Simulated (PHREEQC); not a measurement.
PHREEQC input (ion-association model, wateq4f.dat):

```
SOLUTION 1
  temp 25
  units mol/kgw
  pH 7 charge
  Cl 0.0581
  Ca 5e-05
  S(6) 0.0049
  Mn(2) 0.0049
END
```

Output (species under 1e-12 mol/kgw left out):

```
Initial solution 1.

-----------------------------Solution composition------------------------------

	Elements           Molality       Moles

	Ca                5.000e-05   5.000e-05
	Cl                5.810e-02   5.810e-02
	Mn(2)             4.900e-03   4.900e-03
	S(6)              4.900e-03   4.900e-03

----------------------------Description of solution----------------------------

                                       pH  =   1.338      Charge balance
                                       pe  =   4.000
                        Activity of water  =   0.998
                 Ionic strength (mol/kgw)  =   6.948e-02
                       Mass of water (kg)  =   1.000e+00
                 Total alkalinity (eq/kg)  =  -5.800e-02
                       Temperature (°C)  =  25.00
                  Electrical balance (eq)  =  -4.879e-11
 Percent error, 100*(Cat-|An|)/(Cat+|An|)  =  -0.00
                               Iterations  =   8
                                  Total H  = 1.110704e+02
                                  Total O  = 5.552582e+01

----------------------------Distribution of species----------------------------

                                               Log       Log       Log    mole V
   Species          Molality    Activity  Molality  Activity     Gamma  cm³/mol

   H+              5.471e-02   4.597e-02    -1.262    -1.338    -0.076      0.00
   H2O             5.551e+01   9.979e-01     1.744    -0.001     0.000     18.07
Ca            5.000e-05
   Ca+2            4.685e-05   2.027e-05    -4.329    -4.693    -0.364     (0)
   CaSO4           2.348e-06   2.386e-06    -5.629    -5.622     0.007     (0)
   CaHSO4+         8.009e-07   6.424e-07    -6.096    -6.192    -0.096     (0)
Cl            5.810e-02
   Cl-             5.765e-02   4.557e-02    -1.239    -1.341    -0.102     (0)
   MnCl+           4.349e-04   3.504e-04    -3.362    -3.455    -0.094     (0)
   MnCl2           6.859e-06   6.970e-06    -5.164    -5.157     0.007     (0)
   MnCl3-          1.086e-07   8.748e-08    -6.964    -7.058    -0.094     (0)
Mn(2)         4.900e-03
   Mn+2            4.263e-03   1.887e-03    -2.370    -2.724    -0.354     (0)
   MnCl+           4.349e-04   3.504e-04    -3.362    -3.455    -0.094     (0)
   MnSO4           1.948e-04   1.979e-04    -3.710    -3.703     0.007     (0)
   MnCl2           6.859e-06   6.970e-06    -5.164    -5.157     0.007     (0)
   MnCl3-          1.086e-07   8.748e-08    -6.964    -7.058    -0.094     (0)
   MnOH+           1.307e-12   1.053e-12   -11.884   -11.978    -0.094     (0)
S(6)          4.900e-03
   HSO4-           3.294e-03   2.636e-03    -2.482    -2.579    -0.097     (0)
   SO4-2           1.408e-03   5.898e-04    -2.851    -3.229    -0.378     (0)
   MnSO4           1.948e-04   1.979e-04    -3.710    -3.703     0.007     (0)
   CaSO4           2.348e-06   2.386e-06    -5.629    -5.622     0.007     (0)
   CaHSO4+         8.009e-07   6.424e-07    -6.096    -6.192    -0.096     (0)

------------------------------Saturation indices-------------------------------

  Phase               SI** log IAP   log K(298 K,   1 atm)

  Birnessite      -32.98     10.62   43.60  MnO2
  Gypsum           -3.34     -7.92   -4.58  CaSO4:2H2O
  H2(g)           -10.68    -13.83   -3.15  H2
  H2O(g)           -1.51     -0.00    1.51  H2O
  Hausmannite     -50.51     10.52   61.03  Mn3O4
  Manganite       -20.05      5.29   25.34  MnOOH
  MnCl2:4H2O       -8.12     -5.41    2.71  MnCl2:4H2O
  MnSO4            -8.62     -5.95    2.67  MnSO4
  Nsutite         -31.94     10.62   42.56  MnO2
  O2(g)           -61.84    -64.73   -2.89  O2
  Portlandite     -24.82     -2.02   22.80  Ca(OH)2
  Pyrochroite     -15.25     -0.05   15.20  Mn(OH)2
  Pyrolusite      -30.76     10.62   41.38  MnO2

**For a gas, SI = log10(fugacity). Fugacity = pressure * phi / 1 atm.
  For ideal gases, phi = 1.
```

Precipitation was switched off in this run. Complexes and solids missing from the database can't appear. Rows of some solids may be left out of the saturation table. The pe isn't typed and stays at its default of 4, so the indices of metals, sulfur and redox gases mean little.
